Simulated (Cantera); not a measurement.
Input: 1 mol Ti(NMe₂)₄, 5.4 mol NH₃, 75 mol N₂, held at 0.100 bar.

Method: chemical equilibrium by Gibbs-energy minimisation in Cantera with the NASA 1993 tables (ideal gas, pure condensed phases). Candidate condensed phases: C, C₆H₆, C₇H₈, C₈H₁₈, Ti, TiC, TiN; 93 gas species. The feed counts by its element totals alone. TiN, TiC: taken at fixed stoichiometry. Condensed phases not in the tables: solid solutions among these carbides, nitrides and lower oxides. Rates play no part.

x: gas mole fraction; n: condensed amount in mol.

```
T (K)   x N₂   x H₂     x HCN  x H  n C(graphite)  n TiN(s)  n TiC(s)
-----  -----  -----  --------  ---  -------------  --------  --------
1275   0.798  0.202   6.54e-5  ___           7.99      1.00         0
1350   0.798  0.202  0.000131  ___           7.98      1.00         0
1425   0.797  0.202  0.000243  ___           7.97      1.00         0
1500   0.797  0.202  0.000424  ___           7.96      1.00         0
1575   0.797  0.202  0.000702  ___           7.93      1.00         0
1650   0.797  0.202   0.00111  ___           7.88      1.00         0
1725   0.798  0.200   0.00168  ___           6.82         0      1.00
1800   0.797  0.200   0.00245  ___           6.74         0      1.00
1875   0.796  0.199   0.00347  ___           6.62         0      1.00
```

Question: Complete the blanks.

Answer: 
- 1275, x H: 1.05e-6
- 1350, x H: 3.39e-6
- 1425, x H: 9.70e-6
- 1500, x H: 2.50e-5
- 1575, x H: 5.91e-5
- 1650, x H: 0.000129
- 1725, x H: 0.000263
- 1800, x H: 0.000506
- 1875, x H: 0.000925
